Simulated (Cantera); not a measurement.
What does this Cantera script print?

```python
import numpy as np
import cantera as ct

gas_names = """
    F SF6
""".split()
cond_names = """
    Na2S(1) Na2S(2) Na2S(L) Na(cr) Na(L)
""".split()


def load(file, names, dense=False):
    # The tables refer to 1 bar. Condensed volumes are neglected.
    table = {s.name: s for s in ct.Species.list_from_file(file)}
    out = []
    for n in names:
        d = dict(table[n].input_data)
        d["thermo"] = dict(d["thermo"], **{"reference-pressure": 1e5})
        if dense:
            d["equation-of-state"] = {"model": "constant-volume", "density": "1e6 g/cm^3"}
        out.append(ct.Species.from_dict(d))
    return out


species = {s.name: s for s in load("nasa_gas.yaml", gas_names) + load("nasa_condensed.yaml", cond_names)}
# Each term lists the table entries of one substance; the one whose range holds T is used.
reactions = {
    'Na2S + 6 F(g) = SF6(g) + 2 Na':
        [(-1, ['Na2S(1)', 'Na2S(2)', 'Na2S(L)']), (-6, ['F']), (1, ['SF6']), (2, ['Na(cr)', 'Na(L)'])],
}


def pick(names, T):
    return next(species[n] for n in names if species[n].thermo.min_temp <= T <= species[n].thermo.max_temp)


results = []
for label, terms in reactions.items():
    print(label)
    print("     T/K   dH/kJ  dS/(J/K)   dG/kJ   log10 K")
    for T in [300, 673, 773, 873, 973, 1073, 1173, 1273, 1373, 1473]:
        used = [(nu, pick(names, T)) for nu, names in terms]
        dH = sum(nu * s.thermo.h(T) for nu, s in used) / 1e6
        dS = sum(nu * s.thermo.s(T) for nu, s in used) / 1e3
        dG = dH - T * dS / 1e3
        logK = -dG * 1e6 / (ct.gas_constant * T * np.log(10))
        results.append((label, T, dH, dS, dG, logK, [s.name for _, s in used]))
        print(f"{T:8g} {dH:8.1f} {dS:8.1f} {dG:8.1f} {logK:8.2f}")
```

Output:

```
Na2S + 6 F(g) = SF6(g) + 2 Na
     T/K   dH/kJ  dS/(J/K)   dG/kJ   log10 K
     300  -1330.9   -655.0  -1134.3   197.50
     673  -1338.2   -670.5   -886.9    68.84
     773  -1340.0   -673.0   -819.7    55.39
     873  -1341.6   -674.9   -752.3    45.01
     973  -1343.0   -676.5   -684.8    36.76
    1073  -1344.5   -678.0   -617.0    30.04
    1173  -1348.4   -681.4   -549.1    24.45
    1273  -1357.5   -688.8   -480.6    19.72
    1373  -1364.8   -694.4   -411.4    15.65
    1473  -1387.6   -710.1   -341.5    12.11
```

Cantera with NASA thermochemical tables; ideal gases at 1 bar, condensed phases pure. Condensed species are held in their standard states even where they would react or evaporate.
